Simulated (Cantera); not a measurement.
Cantera with NASA thermochemical tables; ideal gases at 1 bar, condensed phases pure. Values are per mole of reaction as written; species without (g) are pure solids or liquids, kept so even where they would boil at 1 bar.

2 F₂(g) + Cu₂O = 2 CuF₂ + O(g), with ΔH° = -657.9 kJ and ΔS° = -181.8 J/K at 300 K.

Task: How far is the shortcut ΔG° ≈ ΔH°(300 K) − T·ΔS°(300 K) from the full temperature-dependent value at 850, 1050, 1250, 1450, 1650, 1850, 2050, 2250, 2450 K?

Result: 
```csv
T (K),shortcut (kJ),full (kJ),difference (kJ),difference in log10 K,condensed phases
850,-503.3,-514.9,11.6,-0.71,"Cu₂O(s), CuF₂(s)"
1050,-467.0,-487.3,20.4,-1.01,"Cu₂O(s), CuF₂(s)"
1250,-430.6,-475.7,45.1,-1.88,"Cu₂O(s), CuF₂(l)"
1450,-394.2,-471.7,77.5,-2.79,"Cu₂O(s), CuF₂(l)"
1650,-357.8,-463.5,105.6,-3.34,"Cu₂O(l), CuF₂(l)"
1850,-321.5,-453.5,132.0,-3.73,"Cu₂O(l), CuF₂(l)"
2050,-285.1,-444.5,159.4,-4.06,"Cu₂O(l), CuF₂(l)"
2250,-248.7,-436.3,187.6,-4.35,"Cu₂O(l), CuF₂(l)"
2450,-212.4,-428.9,216.5,-4.62,"Cu₂O(l), CuF₂(l)"
```
The shortcut ignores heat capacities and the phase changes listed.
